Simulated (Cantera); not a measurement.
An isothermal, constant-pressure homogeneous reactor starts with CH4 : CO2 : N2 = 1 : 1.1 : 0.012 (molar parts), at 1275 K and 203 Torr.

Detailed kinetics in Cantera: GRI-Mech 3.0 (53 species, 325 reactions).

x: mole fraction; the columns are a selection and need not sum to one.

```tsv
t (s)	x CH4	x CO2	x CH3	x C2H2	x HO2	x CH2CO	x H
3.00e-6	0.473	0.521	1.87e-9	<1e-12	<1e-12	<1e-12	2.94e-10
1.44e-5	0.473	0.521	1.01e-8	<1e-12	<1e-12	<1e-12	3.03e-10
6.95e-5	0.473	0.521	4.99e-8	<1e-12	<1e-12	<1e-12	3.03e-10
0.000334	0.473	0.521	2.41e-7	<1e-12	<1e-12	<1e-12	3.03e-10
0.00161	0.473	0.521	…	<1e-12	<1e-12	<1e-12	3.04e-10
0.00775	0.473	0.521	4.56e-6	8.90e-12	<1e-12	<1e-12	3.23e-10
0.0373	0.473	0.521	6.97e-6	1.73e-9	<1e-12	<1e-12	3.62e-10
0.179	0.473	0.521	8.95e-6	1.06e-7	<1e-12	<1e-12	4.79e-10
0.863	0.473	0.521	1.37e-5	9.82e-6	<1e-12	2.17e-11	1.42e-9
4.16	0.468	0.520	1.60e-5	0.000607	<1e-12	1.69e-9	8.18e-9
20.0	0.447	0.509	…	…	<1e-12	…	…
```

Task: Some entries are withheld; supply them.

Result: 
- 0.00161, x CH3: 1.15e-6
- 20.0, x CH3: 1.42e-5
- 20.0, x C2H2: 0.00733
- 20.0, x CH2CO: 9.40e-8
- 20.0, x H: 3.77e-8
